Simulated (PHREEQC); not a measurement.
PHREEQC input (ion-association model, phreeqc.dat):

```
SOLUTION 1
  temp 20
  units mol/kgw
  pH 7 charge
  C(4) 0.16
  K 0.32
  B 0.0015
  Na 0.059
END
```

Output:

```
Initial solution 1.

-----------------------------Solution composition------------------------------

	Elements           Molality       Moles

	B                 1.500e-03   1.500e-03
	C(4)              1.600e-01   1.600e-01
	K                 3.200e-01   3.200e-01
	Na                5.900e-02   5.900e-02

----------------------------Description of solution----------------------------

                                       pH  =  12.732      Charge balance
                                       pe  =   4.000
    Specific Conductance (µS/cm,  20°C)  = 32802
                        Density (g/cm³)  =   1.02025
                               Volume (L)  =   1.00420
                        Activity of water  =   0.990
                 Ionic strength (mol/kgw)  =   5.016e-01
                       Mass of water (kg)  =   1.000e+00
                 Total alkalinity (eq/kg)  =   3.790e-01
                       Total CO2 (mol/kg)  =   1.600e-01
                       Temperature (°C)  =  20.00
                  Electrical balance (eq)  =  -2.294e-11
 Percent error, 100*(Cat-|An|)/(Cat+|An|)  =  -0.00
                               Iterations  =  10
                                  Total H  = 1.110734e+02
                                  Total O  = 5.604843e+01

----------------------------Distribution of species----------------------------

                                               Log       Log       Log    mole V
   Species          Molality    Activity  Molality  Activity     Gamma  cm³/mol

   OH-             5.771e-02   3.661e-02    -1.239    -1.436    -0.198     -3.17
   H+              2.418e-13   1.851e-13   -12.617   -12.732    -0.116      0.00
   H2O             5.551e+01   9.901e-01     1.744    -0.004     0.000     18.05
B             1.500e-03
   H2BO3-          1.500e-03   1.103e-03    -2.824    -2.958    -0.134     (0)
   H3BO3           3.468e-07   3.892e-07    -6.460    -6.410     0.050     38.83
C(4)          1.600e-01
   CO3-2           1.412e-01   3.265e-02    -0.850    -1.486    -0.636     -2.92
   NaCO3-          1.860e-02   1.368e-02    -1.730    -1.864    -0.134      1.36
   HCO3-           2.070e-04   1.436e-04    -3.684    -3.843    -0.159     26.11
   NaHCO3          2.152e-06   2.415e-06    -5.667    -5.617     0.050      1.80
   CO2             5.761e-11   6.467e-11   -10.239   -10.189     0.050     34.19
   (CO2)2          5.770e-23   6.477e-23   -22.239   -22.189     0.050     68.37
H(0)          4.549e-37
   H2              2.274e-37   2.553e-37   -36.643   -36.593     0.050     28.61
K             3.200e-01
   K+              3.200e-01   2.066e-01    -0.495    -0.685    -0.190      9.39
Na            5.900e-02
   Na+             4.039e-02   2.907e-02    -1.394    -1.537    -0.143     -0.88
   NaCO3-          1.860e-02   1.368e-02    -1.730    -1.864    -0.134      1.36
   NaHCO3          2.152e-06   2.415e-06    -5.667    -5.617     0.050      1.80
   NaOH            9.482e-14   1.064e-13   -13.023   -12.973     0.050     (0)
O(0)          2.553e-21
   O2              1.277e-21   1.433e-21   -20.894   -20.844     0.050     29.98

------------------------------Saturation indices-------------------------------

  Phase               SI** log IAP   log K(293 K,   1 atm)

  CO2(g)           -8.78    -10.19   -1.41  CO2
  H2(g)           -33.50    -36.59   -3.09  H2
  H2O(g)           -1.64     -0.00    1.63  H2O
  O2(g)           -17.99    -20.84   -2.85  O2

**For a gas, SI = log10(fugacity). Fugacity = pressure * phi / 1 atm.
  For ideal gases, phi = 1.
```

No solid was allowed to form. Rows of some solids may be left out of the saturation table. The pe isn't typed and stays at its default of 4, so the indices of metals, sulfur and redox gases mean little.
